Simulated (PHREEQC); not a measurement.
PHREEQC input (Pitzer model, pitzer.dat):

```
SOLUTION 1
  temp 25
  units mol/kgw
  pH 7 charge
  Cl 0.044
  Ca 0.022
  S(6) 0.0011
  K 0.0172
  Br 0.015
END
```

Output (species under 1e-08 mol/kgw left out):

```
Initial solution 1.

-----------------------------Solution composition------------------------------

	Elements           Molality       Moles

	Br                1.500e-02   1.500e-02
	Ca                2.200e-02   2.200e-02
	Cl                4.400e-02   4.400e-02
	K                 1.720e-02   1.720e-02
	S(6)              1.100e-03   1.100e-03

----------------------------Description of solution----------------------------

                                       pH  =   6.973      Charge balance
                                       pe  =   4.000
    Specific Conductance (µS/cm,  25°C)  = 6841
                        Density (g/cm³)  =   1.00048
                               Volume (L)  =   1.00394
                        Activity of water  =   0.998
                 Ionic strength (mol/kgw)  =   8.430e-02
                       Mass of water (kg)  =   1.000e+00
                 Total alkalinity (eq/kg)  =   2.224e-17
                       Temperature (°C)  =  25.00
                  Electrical balance (eq)  =  -2.532e-13
 Percent error, 100*(Cat-|An|)/(Cat+|An|)  =  -0.00
                               Iterations  =   6
                         Gamma iterations  =   3
                      Osmotic coefficient  =   0.89017
                         Density of water  =   0.99704
                                  Total H  = 1.110124e+02
                                  Total O  = 5.551062e+01

----------------------------Distribution of species----------------------------

                                                    MacInnes  MacInnes
                                MacInnes       Log       Log       Log    mole V
   Species          Molality    Activity  Molality  Activity     Gamma  cm³/mol

   OH-             1.354e-07   9.489e-08    -6.868    -7.023    -0.154     -3.77
   H+              1.322e-07   1.065e-07    -6.879    -6.973    -0.094      0.00
   H2O             5.551e+01   9.984e-01     1.744    -0.001     0.000     18.07
Br            1.500e-02
   Br-             1.500e-02   1.182e-02    -1.824    -1.927    -0.103     24.90
Ca            2.200e-02
   Ca+2            2.200e-02   8.731e-03    -1.658    -2.059    -0.401    -17.48
Cl            4.400e-02
   Cl-             4.400e-02   3.432e-02    -1.357    -1.464    -0.108     18.32
K             1.720e-02
   K+              1.720e-02   1.350e-02    -1.764    -1.870    -0.105      9.22
S(6)          1.100e-03
   SO4-2           1.100e-03   2.557e-04    -2.959    -3.592    -0.634     15.70

------------------------------Saturation indices-------------------------------

  Phase               SI** log IAP   log K(298 K,   1 atm)

  Arcanite         -5.45     -7.33   -1.88  K2SO4
  Goergeyite       -6.22    -35.59  -29.37  K2Ca5(SO4)6H2O
  Gypsum           -1.05     -5.65   -4.60  CaSO4:2H2O
  H2O(g)           -1.50     -0.00    1.50  H2O
  Misenite        -71.13    -81.94  -10.81  K8H6(SO4)7
  Portlandite     -10.91    -16.10   -5.19  Ca(OH)2
  Sylvite          -4.24     -3.33    0.90  KCl
  Syngenite        -6.55    -12.98   -6.43  K2Ca(SO4)2:H2O

**For a gas, SI = log10(fugacity). Fugacity = pressure * phi / 1 atm.
  For ideal gases, phi = 1.
```

No solid was allowed to form. Rows of some solids may be left out of the saturation table. The pe isn't typed and stays at its default of 4, so the indices of metals, sulfur and redox gases mean little.
